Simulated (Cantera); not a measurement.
Source: NASA polynomial tables (part measured, part estimated), evaluated in Cantera. Values are per mole of reaction as written; species without (g) are pure solids or liquids, kept so even where they would boil at 1 bar.

Q: Between 300 and 1275 K, where is each reaction favourable under standard conditions?
- 6 CrN + 4 O₃(g) → 3 N₂O(g) + 3 Cr₂O₃

A: 
- 6 CrN + 4 O₃(g) → 3 N₂O(g) + 3 Cr₂O₃: ΔG° is -2940 kJ at 300 K and -2670 kJ at 1275 K; it stays negative (K > 1). ΔH° is -3019 kJ and ΔS° -274 J/K at 1275 K.
